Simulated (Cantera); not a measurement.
Cantera with NASA thermochemical tables; ideal gases at 1 bar, condensed phases pure. Values are per mole of reaction as written; species without (g) are pure solids or liquids, kept so even where they would boil at 1 bar.

Task: Between 575 and 700 K, where is each reaction favourable under standard conditions?
- Hg + H2O2(g) → H2O(g) + HgO

Result: 
- Hg + H2O2(g) → H2O(g) + HgO: ΔG° is -168 kJ at 575 K and -162 kJ at 700 K; it stays negative (K > 1). ΔH° is -193 kJ and ΔS° -44 J/K at 700 K.
